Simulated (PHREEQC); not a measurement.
Part of a PHREEQC output (ion-association model, wateq4f.dat) (species under 1e-09 mol/kgw left out):

```
Initial solution 1.

-----------------------------Solution composition------------------------------

	Elements           Molality       Moles

	F                 2.200e-03   2.200e-03
	Ni                8.600e-05   8.600e-05
	P                 1.600e-03   1.600e-03
	S(6)              8.600e-05   8.600e-05

----------------------------Description of solution----------------------------

                                       pH  =   2.736      Charge balance
                                       pe  =   4.000
                        Activity of water  =   1.000
                 Ionic strength (mol/kgw)  =   2.255e-03
                       Mass of water (kg)  =   1.000e+00
                 Total alkalinity (eq/kg)  =  -3.800e-03
                       Temperature (°C)  =  20.00
                  Electrical balance (eq)  =  -3.450e-15
 Percent error, 100*(Cat-|An|)/(Cat+|An|)  =  -0.00
                               Iterations  =   8
                                  Total H  = 1.110194e+02
                                  Total O  = 5.551296e+01

----------------------------Distribution of species----------------------------

                                               Log       Log       Log    mole V
   Species          Molality    Activity  Molality  Activity     Gamma  cm³/mol

   H+              1.926e-03   1.835e-03    -2.715    -2.736    -0.021      0.00
   H2O             5.551e+01   9.999e-01     1.744    -0.000     0.000     18.05
F             2.200e-03
   HF              1.534e-03   1.535e-03    -2.814    -2.814     0.000     (0)
   F-              6.428e-04   6.099e-04    -3.192    -3.215    -0.023     (0)
   H2F2            7.336e-06   7.340e-06    -5.135    -5.134     0.000     (0)
   HF2-            3.631e-06   3.445e-06    -5.440    -5.463    -0.023     (0)
   NiF+            8.782e-07   8.337e-07    -6.056    -6.079    -0.023     (0)
Ni            8.600e-05
   Ni+2            8.434e-05   6.850e-05    -4.074    -4.164    -0.090     (0)
   NiF+            8.782e-07   8.337e-07    -6.056    -6.079    -0.023     (0)
   NiSO4           7.796e-07   7.800e-07    -6.108    -6.108     0.000     (0)
P             1.600e-03
   H2PO4-          1.289e-03   1.225e-03    -2.890    -2.912    -0.022     (0)
   H3PO4           3.112e-04   3.113e-04    -3.507    -3.507     0.000     (0)
   HPO4-2          4.946e-08   4.028e-08    -7.306    -7.395    -0.089     (0)
S(6)          8.600e-05
   SO4-2           7.492e-05   6.101e-05    -4.125    -4.215    -0.089     (0)
   HSO4-           1.030e-05   9.780e-06    -4.987    -5.010    -0.022     (0)
   NiSO4           7.796e-07   7.800e-07    -6.108    -6.108     0.000     (0)

------------------------------Saturation indices-------------------------------

  Phase               SI** log IAP   log K(293 K,   1 atm)

  Bunsenite       -11.44      1.31   12.75  NiO
  H2(g)           -13.47    -16.60   -3.13  H2
  H2O(g)           -1.64     -0.00    1.64  H2O
  Morenosite       -5.98     -8.38   -2.40  NiSO4:7H2O
  Ni(OH)2          -9.11      1.31   10.42  Ni(OH)2
  Ni3(PO4)2       -15.29    -46.59  -31.30  Ni3(PO4)2
  Ni4(OH)6SO4     -36.45     -4.45   32.00  Ni4(OH)6SO4
  O2(g)           -57.97    -60.82   -2.85  O2
  Retgersite       -6.33     -8.38   -2.05  NiSO4:6H2O

**For a gas, SI = log10(fugacity). Fugacity = pressure * phi / 1 atm.
  For ideal gases, phi = 1.
```

Q: What share of the S does its main species hold, and what mean charge does dissolved S carry?

A: SO4-2 holds 87 % of the S; over all its species the charge per S is -1.86.

No solid was allowed to form. H3PO4, which wateq4f.dat lacks, is added to it with the constant of phreeqc.dat. The database has no phosphate complexes of Ni. Rows of some solids may be left out of the saturation table. The pe isn't typed and stays at its default of 4, so the indices of metals, sulfur and redox gases mean little.
